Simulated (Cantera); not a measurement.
Source: NASA polynomial tables (part measured, part estimated), evaluated in Cantera. Values are per mole of reaction as written; species without (g) are pure solids or liquids, kept so even where they would boil at 1 bar. TiO: taken at fixed stoichiometry.

Between 723 and 1098 K, where is each reaction favourable under standard conditions?
- 4 TiO + 3 NO(g) = 3 N(g) + Ti4O7


- 4 TiO + 3 NO(g) = 3 N(g) + Ti4O7: ΔG° is -15 kJ at 723 K and 14 kJ at 1098 K; it changes sign between 873 and 948 K. ΔH° is -67 kJ and ΔS° -74 J/K at 1098 K.
